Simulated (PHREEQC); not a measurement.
Part of a PHREEQC output (ion-association model, wateq4f.dat) (species under 1e-09 mol/kgw left out):

```
Initial solution 1.

-----------------------------Solution composition------------------------------

	Elements           Molality       Moles

	B                 6.000e-03   6.000e-03
	Cl                4.900e-03   4.900e-03
	Cs                3.000e-04   3.000e-04
	N(-3)             4.900e-03   4.900e-03
	Na                3.000e-03   3.000e-03
	S(6)              1.500e-04   1.500e-04

----------------------------Description of solution----------------------------

                                       pH  =   8.814      Charge balance
                                       pe  =   4.000
                        Activity of water  =   1.000
                 Ionic strength (mol/kgw)  =   7.096e-03
                       Mass of water (kg)  =   1.000e+00
                 Total alkalinity (eq/kg)  =   3.000e-03
                       Temperature (°C)  =  25.00
                  Electrical balance (eq)  =  -5.387e-13
 Percent error, 100*(Cat-|An|)/(Cat+|An|)  =  -0.00
                               Iterations  =   7
                                  Total H  = 1.110470e+02
                                  Total O  = 5.552482e+01

----------------------------Distribution of species----------------------------

                                               Log       Log       Log    mole V
   Species          Molality    Activity  Molality  Activity     Gamma  cm³/mol

   OH-             7.139e-06   6.523e-06    -5.146    -5.186    -0.039     (0)
   H+              1.661e-09   1.534e-09    -8.780    -8.814    -0.034      0.00
   H2O             5.551e+01   9.997e-01     1.744    -0.000     0.000     18.07
B             6.000e-03
   H3BO3           4.249e-03   4.256e-03    -2.372    -2.371     0.001     (0)
   H2BO3-          1.751e-03   1.596e-03    -2.757    -2.797    -0.040     (0)
Cl            4.900e-03
   Cl-             4.900e-03   4.479e-03    -2.310    -2.349    -0.039     (0)
Cs            3.000e-04
   Cs+             3.000e-04   2.745e-04    -3.523    -3.561    -0.039     (0)
N(-3)         4.900e-03
   NH4+            3.653e-03   3.343e-03    -2.437    -2.476    -0.039     (0)
   NH3             1.242e-03   1.242e-03    -2.906    -2.906     0.000     (0)
   NH4SO4-         4.766e-06   4.369e-06    -5.322    -5.360    -0.038     (0)
Na            3.000e-03
   Na+             2.998e-03   2.746e-03    -2.523    -2.561    -0.038     (0)
   NaSO4-          1.522e-06   1.396e-06    -5.818    -5.855    -0.037     (0)
S(6)          1.500e-04
   SO4-2           1.437e-04   1.014e-04    -3.843    -3.994    -0.151     (0)
   NH4SO4-         4.766e-06   4.369e-06    -5.322    -5.360    -0.038     (0)
   NaSO4-          1.522e-06   1.396e-06    -5.818    -5.855    -0.037     (0)

------------------------------Saturation indices-------------------------------

  Phase               SI** log IAP   log K(298 K,   1 atm)

  H2(g)           -25.63    -28.78   -3.15  H2
  H2O(g)           -1.51     -0.00    1.51  H2O
  Halite           -6.49     -4.91    1.58  NaCl
  Mirabilite       -8.00     -9.12   -1.11  Na2SO4:10H2O
  NH3(g)           -4.68     -2.91    1.77  NH3
  O2(g)           -31.93    -34.82   -2.89  O2
  Thenardite       -8.94     -9.12   -0.18  Na2SO4

**For a gas, SI = log10(fugacity). Fugacity = pressure * phi / 1 atm.
  For ideal gases, phi = 1.
```

### Question
What share of the S does its main species hold, and what mean charge does dissolved S carry?

### Answer
SO4-2 holds 96 % of the S; over all its species the charge per S is -1.96.

Precipitation was switched off in this run. Rows of some solids may be left out of the saturation table. The pe isn't typed and stays at its default of 4, so the indices of metals, sulfur and redox gases mean little.
